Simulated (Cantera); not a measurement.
A Cantera script and what it prints.

```python
import numpy as np
import cantera as ct

gas_names = """
    CL CL2 H HCL H2 Li LiCL LiH LiN Li2 Li2CL2 Li3CL3 N NH NH2 NH3 N2 N2H2 N2H4
""".split()
cond_names = """
    Li(cr) Li(L) LiCL(s) LiCL(L) LiH(s) LiH(L) Li3N(s) NH4CL(a) NH4CL(b)
""".split()


# ... load() reads the species with a 1 bar reference pressure and builds the phases ...
atoms = {
    'LiCl': {'Li': 1, 'CL': 1},
    'H2': {'H': 2},
    'N2': {'N': 2},
}
top_T = {'Li3N(s)': 1080}  # K; cautious upper limits of use, not melting points


# ... equilibrate(T, P, feed) seeds the gas with the atoms and calls Mixture.equilibrate('TP', solver="vcs", rtol=1e-11, max_steps=5000) ...
results = []
feed = {'LiCl': 1, 'H2': 4.3, 'N2': 9.7}  # mol
T = 1600  # K
P = 10000  # Pa
mix = equilibrate(T, P, feed)
results.append((T, P, feed, dict(zip(mix.species_names, mix.species_moles))))
print(gas.report(threshold=0.001))
for i in range(1, mix.n_phases):
    print(f"{mix.phase(i).name:16s} {mix.phase_moles(i):12.5e} mol")
```

It prints:

```
       temperature   1600 K
          pressure   10000 Pa
           density   0.016179 kg/m^3
  mean mol. weight   21.523 kg/kmol
   phase of matter   gas

                          1 kg             1 kmol
                     ---------------   ---------------
          enthalpy        1.3292e+06        2.8608e+07  J
   internal energy        7.1111e+05        1.5305e+07  J
           entropy             11803        2.5404e+05  J/K
    Gibbs function       -1.7556e+07       -3.7786e+08  J
 heat capacity c_p            1608.4             34618  J/K
 heat capacity c_v            1222.1             26303  J/K

                      mass frac. Y      mole frac. X     chem. pot. / RT
                     ---------------   ---------------   ---------------
                H2          0.026837           0.28652           -22.345
              LiCL           0.12931          0.065654           -49.075
                N2           0.84182           0.64677           -28.951
     [  +16 minor]         0.0020348          0.001057

Li(L)             0.00000e+00 mol
LiCL(L)           0.00000e+00 mol
LiH(L)            0.00000e+00 mol
```

Method: chemical equilibrium by Gibbs-energy minimisation in Cantera with the NASA 1993 tables (ideal gas, pure condensed phases).
